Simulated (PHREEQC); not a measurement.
Part of a PHREEQC output (ion-association model, phreeqc.dat) (species under 1e-09 mol/kgw left out):

```
Initial solution 1.

-----------------------------Solution composition------------------------------

	Elements           Molality       Moles

	Cl                9.800e-04   9.800e-04
	N(5)              4.400e-02   4.400e-02
	Na                9.800e-04   9.800e-04
	Pb                2.200e-02   2.200e-02
	S(6)              5.200e-03   5.200e-03

----------------------------Description of solution----------------------------

                                       pH  =   2.088      Charge balance
                                       pe  =   4.000
    Specific Conductance (µS/cm,  25°C)  = 7303
                        Density (g/cm³)  =   1.00384
                               Volume (L)  =   1.00400
                        Activity of water  =   0.999
                 Ionic strength (mol/kgw)  =   6.223e-02
                       Mass of water (kg)  =   1.000e+00
                 Total alkalinity (eq/kg)  =  -1.040e-02
                       Temperature (°C)  =  25.00
                  Electrical balance (eq)  =   1.444e-16
 Percent error, 100*(Cat-|An|)/(Cat+|An|)  =   0.00
                               Iterations  =  10
                                  Total H  = 1.110228e+02
                                  Total O  = 5.565902e+01

----------------------------Distribution of species----------------------------

                                               Log       Log       Log    mole V
   Species          Molality    Activity  Molality  Activity     Gamma  cm³/mol

   H+              9.669e-03   8.168e-03    -2.015    -2.088    -0.073      0.00
   H2O             5.551e+01   9.987e-01     1.744    -0.001     0.000     18.07
Cl            9.800e-04
   Cl-             7.793e-04   6.233e-04    -3.108    -3.205    -0.097     18.28
   PbCl+           2.004e-04   1.620e-04    -3.698    -3.790    -0.092      8.08
   PbCl2           1.578e-07   1.601e-07    -6.802    -6.796     0.006     34.97
N(5)          4.400e-02
   NO3-            4.020e-02   3.178e-02    -1.396    -1.498    -0.102     29.70
   PbNO3+          3.797e-03   3.070e-03    -2.421    -2.513    -0.092     (0)
Na            9.800e-04
   Na+             9.764e-04   7.932e-04    -3.010    -3.101    -0.090     -1.18
   NaSO4-          3.626e-06   2.960e-06    -5.441    -5.529    -0.088     15.69
Pb            2.200e-02
   Pb+2            1.528e-02   6.531e-03    -1.816    -2.185    -0.369    -14.97
   PbNO3+          3.797e-03   3.070e-03    -2.421    -2.513    -0.092     (0)
   PbSO4           2.695e-03   2.734e-03    -2.569    -2.563     0.006     (0)
   PbCl+           2.004e-04   1.620e-04    -3.698    -3.790    -0.092      8.08
   Pb(SO4)2-2      2.500e-05   1.068e-05    -4.602    -4.971    -0.369     (0)
   PbCl2           1.578e-07   1.601e-07    -6.802    -6.796     0.006     34.97
   PbOH+           1.926e-08   1.557e-08    -7.715    -7.808    -0.092     (0)
   Pb2OH+3         1.542e-08   2.276e-09    -7.812    -8.643    -0.831     (0)
S(6)          5.200e-03
   PbSO4           2.695e-03   2.734e-03    -2.569    -2.563     0.006     (0)
   SO4-2           1.720e-03   7.446e-04    -2.765    -3.128    -0.364     15.33
   HSO4-           7.314e-04   5.913e-04    -3.136    -3.228    -0.092     40.48
   Pb(SO4)2-2      2.500e-05   1.068e-05    -4.602    -4.971    -0.369     (0)
   NaSO4-          3.626e-06   2.960e-06    -5.441    -5.529    -0.088     15.69

------------------------------Saturation indices-------------------------------

  Phase               SI** log IAP   log K(298 K,   1 atm)

  Anglesite         2.48     -5.31   -7.79  PbSO4
  H2(g)           -12.22    -15.33   -3.10  H2
  H2O(g)           -1.50     -0.00    1.50  H2O
  Halite           -7.88     -6.31    1.57  NaCl
  O2(g)           -58.84    -61.73   -2.89  O2
  Pb(OH)2          -6.16      1.99    8.15  Pb(OH)2

**For a gas, SI = log10(fugacity). Fugacity = pressure * phi / 1 atm.
  For ideal gases, phi = 1.
```

What share of the S does its main species hold, and what mean charge does dissolved S carry?

PbSO4 holds 52 % of the S; over all its species the charge per S is -0.81.

Precipitation was switched off in this run. Saturation is exceeded, for instance for Anglesite; the values hold only as long as no solid forms. Complexes and solids missing from the database can't appear. Rows of some solids may be left out of the saturation table. The pe isn't typed and stays at its default of 4, so the indices of metals, sulfur and redox gases mean little. The printed conductance leaves out ions that have no diffusion coefficient in the database.
